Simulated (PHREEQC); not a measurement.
Model water analysis in mmol/kgw, 50 °C, pH 5.91, pe 8.5:

```tsv
constituent	mmol/kgw
Na	0.552
K	0.16
Ca	0.0536
Mg	0.27
Cl	0.412
S(6)	0.381
Alkalinity (meq/kgw)	0.187
Li	0.000262
O(0) (counted as O atoms)	0.00077
Si	0.0176
Ba	0.03
Br	0.00286
```

Valence states are taken as typed.

Computed with PHREEQC (ion-association model, phreeqc.dat).

No solid was allowed to form.

### Question
Estimate the specific conductance, charge-balance error.

### Answer
specific conductance 264 µS/cm; charge-balance error 2.1 %.

### Question
In which forms is Ba present?

### Answer
Ba+2 89 %, BaSO4 10 % of the Ba.

Examples of supersaturated solids here: Barite. Others may be too. At this temperature some constants are extrapolated from 25 °C, and those without enthalpy data are left unchanged.
